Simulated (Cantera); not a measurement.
Standard-state values (1 bar) from the NASA 1993 polynomials, evaluated with Cantera. Values are per mole of reaction as written; species without (g) are pure solids or liquids, kept so even where they would boil at 1 bar. TiO: taken at fixed stoichiometry.

9 TiO + 2 O₃(g) ⇌ 3 Ti₃O₅, with ΔH° = -2777.1 kJ and ΔS° = -402.8 J/K at 300 K.

### Question
How far is the shortcut ΔG° ≈ ΔH°(300 K) − T·ΔS°(300 K) from the full temperature-dependent value at 2300, 2350, 2400, 2450, 2500, 2550 K?

### Answer
| T (K) | shortcut (kJ) | full (kJ) | difference (kJ) | difference in log10 K | condensed phases |
|---|---|---|---|---|---|
| 2300 | -1850.6 | -2024.9 | 174.4 | -3.96 | TiO(l), Ti₃O₅(l) |
| 2350 | -1830.4 | -2011.5 | 181.0 | -4.02 | TiO(l), Ti₃O₅(l) |
| 2400 | -1810.3 | -1998.0 | 187.8 | -4.09 | TiO(l), Ti₃O₅(l) |
| 2450 | -1790.1 | -1984.7 | 194.5 | -4.15 | TiO(l), Ti₃O₅(l) |
| 2500 | -1770.0 | -1971.3 | 201.3 | -4.21 | TiO(l), Ti₃O₅(l) |
| 2550 | -1749.9 | -1958.0 | 208.2 | -4.26 | TiO(l), Ti₃O₅(l) |
The shortcut ignores heat capacities and the phase changes listed.
